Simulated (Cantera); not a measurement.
Input: 1 mol CCl₄, 0.52 mol Si, equilibrated at 627 °C and 10000 Pa.

Equilibrium computed with Cantera from the NASA thermochemical tables; the gas is ideal and each condensed phase is pure. Candidate condensed phases: C, Si, SiC; 24 gas species. Gases not in the tables: chlorinated aromatics. Rates play no part.

Base state: Cl₂ 0.647, SiCl₄ 0.352, CCl₄ 0.000952, Cl 0.000188 (mole fractions); condensed: C(graphite).

Question: What changes in the equilibrium state with this change: Si from 0.52 to 0.11 mol?

Answer: 
```csv
species,before,after
Cl₂,0.647,0.939
SiCl₄,0.352,0.0583
CCl₄,0.000952,0.00201
Cl,0.000188,0.000227
"C(graphite), mol",0.999,0.996
```

Question: What changes in the equilibrium state with this change: temperature from 627 °C to 1325 °C?

Answer: 
| species | before | after |
|---|---|---|
| Cl₂ | 0.647 | 0.457 |
| SiCl₄ | 0.352 | 0.310 |
| Cl | 0.000188 | 0.232 |
| SiCl₃ | <1e-9 | 0.000165 |
| C₂Cl₂ | <1e-9 | 1.20e-5 |
| CCl₄ | 0.000952 | 2.80e-6 |
| C(graphite), mol | 0.999 | 1.000 |
The tables' values for SiCl₃ are old estimates; treat these amounts as uncertain.
